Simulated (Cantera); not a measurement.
Cantera with NASA thermochemical tables; ideal gases at 1 bar, condensed phases pure. Values are per mole of reaction as written; species without (g) are pure solids or liquids, kept so even where they would boil at 1 bar. TiO: taken at fixed stoichiometry.

Between 548 and 1148 K, where is each reaction favourable under standard conditions?
- 3 TiOCl2(g) + 4 TiO → 3 TiCl2 + Ti4O7


- 3 TiOCl2(g) + 4 TiO → 3 TiCl2 + Ti4O7: ΔG° is -796 kJ at 548 K and -448 kJ at 1148 K; it stays negative (K > 1). ΔH° is -1089 kJ and ΔS° -558 J/K at 1148 K.
